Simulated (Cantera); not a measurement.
Feed: 1 mol CHF₃, 0.096 mol H₂, at 2698.15 K and 14.0 mbar.

Equilibrium computed with Cantera from the NASA thermochemical tables; the gas is ideal and each condensed phase is pure. Candidate condensed phases: C, C₆H₆, C₇H₈, C₈H₁₈; 95 gas species. Equilibrium is a limit: real reactors are often held back by kinetics, nucleation or transport.

Base state: F 0.451, HF 0.432, CF₂ 0.0892, CF 0.0258, H 0.000735, C₃ 0.000613, CF₃ 0.000433, CF₄ 0.000185 (mole fractions); condensed: C(graphite).

### Question
What changes in the equilibrium state with this change: H₂ from 0.096 to 1.3 mol?

### Answer
| species | before | after |
|---|---|---|
| HF | 0.432 | 0.854 |
| H | 0.000735 | 0.0961 |
| H₂ | 2.37e-6 | 0.0406 |
| F | 0.451 | 0.00681 |
| CF₂ | 0.0892 | 2.04e-5 |
| CF | 0.0258 | 0.000390 |
| CF₃ | 0.000433 | 1.49e-9 |
| CF₄ | 0.000185 | <1e-9 |
| C₂H₂ (acetylene) | 5.56e-8 | 0.000951 |
| C(graphite), mol | 0.675 | 0.983 |
